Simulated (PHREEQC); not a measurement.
Part of a PHREEQC output (ion-association model, phreeqc.dat) (species under 1e-09 mol/kgw left out):

```
Initial solution 1.

-----------------------------Solution composition------------------------------

	Elements           Molality       Moles

	Cl                8.700e-01   8.700e-01
	Fe(3)             6.600e-03   6.600e-03
	Na                8.700e-01   8.700e-01
	S(6)              1.099e-01   1.099e-01
	Zn                1.000e-01   1.000e-01

----------------------------Description of solution----------------------------

                                       pH  =   3.026      Charge balance
                                       pe  =   4.000
    Specific Conductance (µS/cm,  87°C)  = 168328
                        Density (g/cm³)  =   1.01443
                               Volume (L)  =   1.05321
                        Activity of water  =   0.970
                 Ionic strength (mol/kgw)  =   1.003e+00
                       Mass of water (kg)  =   1.000e+00
                 Total alkalinity (eq/kg)  =  -1.320e-02
                       Temperature (°C)  =  87.00
                  Electrical balance (eq)  =  -3.536e-15
 Percent error, 100*(Cat-|An|)/(Cat+|An|)  =  -0.00
                               Iterations  =  11
                                  Total H  = 1.110234e+02
                                  Total O  = 5.595128e+01

----------------------------Distribution of species----------------------------

                                               Log       Log       Log    mole V
   Species          Molality    Activity  Molality  Activity     Gamma  cm³/mol

   H+              1.309e-03   9.413e-04    -2.883    -3.026    -0.143      0.00
   H2O             5.551e+01   9.704e-01     1.744    -0.013     0.000     18.63
Cl            8.700e-01
   Cl-             7.055e-01   4.030e-01    -0.151    -0.395    -0.243     18.50
   ZnCl+           4.057e-02   2.300e-02    -1.392    -1.638    -0.246     12.17
   ZnCl4-2         1.618e-02   2.226e-03    -1.791    -2.652    -0.862    159.33
   ZnCl3-          1.294e-02   7.338e-03    -1.888    -2.134    -0.246     12.57
   ZnCl2           9.469e-03   1.193e-02    -2.024    -1.923     0.100     37.78
   FeCl+2          1.191e-03   1.638e-04    -2.924    -3.786    -0.862     (0)
   FeCl2+          9.514e-05   5.794e-05    -4.022    -4.237    -0.215     (0)
   FeCl3           1.853e-06   2.335e-06    -5.732    -5.632     0.100     (0)
   ZnOHCl          2.408e-08   3.034e-08    -7.618    -7.518     0.100     (0)
Fe(3)         6.600e-03
   FeOH+2          2.628e-03   3.614e-04    -2.580    -3.442    -0.862     (0)
   Fe(OH)2+        1.386e-03   8.641e-04    -2.858    -3.063    -0.205     (0)
   FeCl+2          1.191e-03   1.638e-04    -2.924    -3.786    -0.862     (0)
   FeSO4+          1.026e-03   6.249e-04    -2.989    -3.204    -0.215     (0)
   Fe(SO4)2-       1.509e-04   1.156e-04    -3.821    -3.937    -0.116     (0)
   FeCl2+          9.514e-05   5.794e-05    -4.022    -4.237    -0.215     (0)
   Fe+3            5.148e-05   2.645e-06    -4.288    -5.578    -1.289     (0)
   Fe2(OH)2+4      3.014e-05   4.215e-07    -4.521    -6.375    -1.854     (0)
   FeHSO4+2        7.378e-06   2.537e-06    -5.132    -5.596    -0.464     (0)
   FeCl3           1.853e-06   2.335e-06    -5.732    -5.632     0.100     (0)
   Fe(OH)3         8.534e-07   1.075e-06    -6.069    -5.969     0.100     (0)
   Fe3(OH)4+5      5.273e-07   6.677e-10    -6.278    -9.175    -2.898     (0)
Na            8.700e-01
   Na+             8.261e-01   5.697e-01    -0.083    -0.244    -0.161      1.10
   NaSO4-          4.386e-02   2.735e-02    -1.358    -1.563    -0.205     19.45
S(6)          1.099e-01
   SO4-2           5.517e-02   6.919e-03    -1.258    -2.160    -0.902     21.07
   NaSO4-          4.386e-02   2.735e-02    -1.358    -1.563    -0.205     19.45
   ZnSO4           4.216e-03   5.310e-03    -2.375    -2.275     0.100     16.45
   HSO4-           4.147e-03   3.176e-03    -2.382    -2.498    -0.116     42.63
   FeSO4+          1.026e-03   6.249e-04    -2.989    -3.204    -0.215     (0)
   Zn(SO4)2-2      5.850e-04   2.012e-04    -3.233    -3.696    -0.464     14.13
   Fe(SO4)2-       1.509e-04   1.156e-04    -3.821    -3.937    -0.116     (0)
   FeHSO4+2        7.378e-06   2.537e-06    -5.132    -5.596    -0.464     (0)
Zn            1.000e-01
   ZnCl+           4.057e-02   2.300e-02    -1.392    -1.638    -0.246     12.17
   ZnCl4-2         1.618e-02   2.226e-03    -1.791    -2.652    -0.862    159.33
   Zn+2            1.604e-02   2.205e-03    -1.795    -2.656    -0.862    -25.87
   ZnCl3-          1.294e-02   7.338e-03    -1.888    -2.134    -0.246     12.57
   ZnCl2           9.469e-03   1.193e-02    -2.024    -1.923     0.100     37.78
   ZnSO4           4.216e-03   5.310e-03    -2.375    -2.275     0.100     16.45
   Zn(SO4)2-2      5.850e-04   2.012e-04    -3.233    -3.696    -0.464     14.13
   ZnOH+           1.598e-07   1.223e-07    -6.797    -6.912    -0.116     (0)
   ZnOHCl          2.408e-08   3.034e-08    -7.618    -7.518     0.100     (0)

------------------------------Saturation indices-------------------------------

  Phase               SI** log IAP   log K(360 K,   1 atm)

  Fe(OH)3(a)       -1.43      3.46    4.89  Fe(OH)3
  Goethite          6.30      3.48   -2.83  FeOOH
  H2(g)           -14.30    -17.42   -3.12  H2
  H2O(g)           -0.23     -0.01    0.21  H2O
  Halite           -2.25     -0.64    1.61  NaCl
  Hematite         14.86      6.96   -7.90  Fe2O3
  O2(g)           -37.88    -40.99   -3.11  O2
  Zn(OH)2(e)       -8.13      3.37   11.50  Zn(OH)2

**For a gas, SI = log10(fugacity). Fugacity = pressure * phi / 1 atm.
  For ideal gases, phi = 1.
```

Q: What share of the Cl does its main species hold, and what mean charge does dissolved Cl carry?

A: Cl- holds 81 % of the Cl; over all its species the charge per Cl is -0.81.

Precipitation was switched off in this run. Examples of supersaturated solids here: Hematite (slow to form), Goethite (slow to form). Others may be too. The ionic strength is past about 0.7 mol/kgw, beyond the range of this activity model, so the values are rough. Complexes and solids missing from the database can't appear. Constants without temperature data keep their 25 °C values here. Rows of some solids may be left out of the saturation table. The pe isn't typed and stays at its default of 4, so the indices of metals, sulfur and redox gases mean little. The printed conductance leaves out ions that have no diffusion coefficient in the database. Solids whose constants lack an enthalpy keep their 25 °C log K in the table.
